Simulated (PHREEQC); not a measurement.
Part of a PHREEQC output (ion-association model, phreeqc.dat) (species under 1e-09 mol/kgw left out):

```
Initial solution 1.

-----------------------------Solution composition------------------------------

	Elements           Molality       Moles

	Cl                1.620e-02   1.620e-02
	Zn                8.100e-03   8.100e-03

----------------------------Description of solution----------------------------

                                       pH  =   5.725      Charge balance
                                       pe  =   4.000
    Specific Conductance (µS/cm,  11°C)  = 1270
                        Density (g/cm³)  =   1.00062
                               Volume (L)  =   1.00048
                        Activity of water  =   1.000
                 Ionic strength (mol/kgw)  =   2.409e-02
                       Mass of water (kg)  =   1.000e+00
                 Total alkalinity (eq/kg)  =   3.854e-16
                       Temperature (°C)  =  11.00
                  Electrical balance (eq)  =   7.639e-15
 Percent error, 100*(Cat-|An|)/(Cat+|An|)  =   0.00
                               Iterations  =   6
                                  Total H  = 1.110124e+02
                                  Total O  = 5.550622e+01

----------------------------Distribution of species----------------------------

                                               Log       Log       Log    mole V
   Species          Molality    Activity  Molality  Activity     Gamma  cm³/mol

   H+              2.130e-06   1.884e-06    -5.672    -5.725    -0.053      0.00
   OH-             1.983e-09   1.705e-09    -8.703    -8.768    -0.066     -4.80
   H2O             5.551e+01   9.996e-01     1.744    -0.000     0.000     18.02
Cl            1.620e-02
   Cl-             1.609e-02   1.386e-02    -1.793    -1.858    -0.065     17.54
   ZnCl+           1.024e-04   8.834e-05    -3.989    -4.054    -0.064    -31.07
   ZnCl2           1.202e-06   1.208e-06    -5.920    -5.918     0.002    136.17
   ZnOHCl          1.096e-06   1.102e-06    -5.960    -5.958     0.002     (0)
   ZnCl3-          1.995e-08   1.720e-08    -7.700    -7.764    -0.064     15.14
Zn            8.100e-03
   Zn+2            7.994e-03   4.527e-03    -2.097    -2.344    -0.247    -23.99
   ZnCl+           1.024e-04   8.834e-05    -3.989    -4.054    -0.064    -31.07
   ZnCl2           1.202e-06   1.208e-06    -5.920    -5.918     0.002    136.17
   ZnOHCl          1.096e-06   1.102e-06    -5.960    -5.958     0.002     (0)
   ZnOH+           9.998e-07   8.640e-07    -6.000    -6.063    -0.063     (0)
   ZnCl3-          1.995e-08   1.720e-08    -7.700    -7.764    -0.064     15.14
   Zn(OH)2         1.595e-08   1.604e-08    -7.797    -7.795     0.002     (0)

------------------------------Saturation indices-------------------------------

  Phase               SI** log IAP   log K(284 K,   1 atm)

  H2(g)           -19.48    -22.54   -3.06  H2
  H2O(g)           -1.88     -0.00    1.88  H2O
  O2(g)           -49.27    -52.05   -2.78  O2
  Zn(OH)2(e)       -2.39      9.11   11.50  Zn(OH)2

**For a gas, SI = log10(fugacity). Fugacity = pressure * phi / 1 atm.
  For ideal gases, phi = 1.
```

What share of the Zn does its main species hold, and what mean charge does dissolved Zn carry?

Zn+2 holds 99 % of the Zn; over all its species the charge per Zn is 1.99.

No solid was allowed to form. Species that the database lacks are ignored. Away from 25 °C the constants follow the database's enthalpies or fits; those with neither stay at their 25 °C values. Rows of some solids may be left out of the saturation table. The pe isn't typed and stays at its default of 4, so the indices of metals, sulfur and redox gases mean little. Solids whose constants lack an enthalpy keep their 25 °C log K in the table.
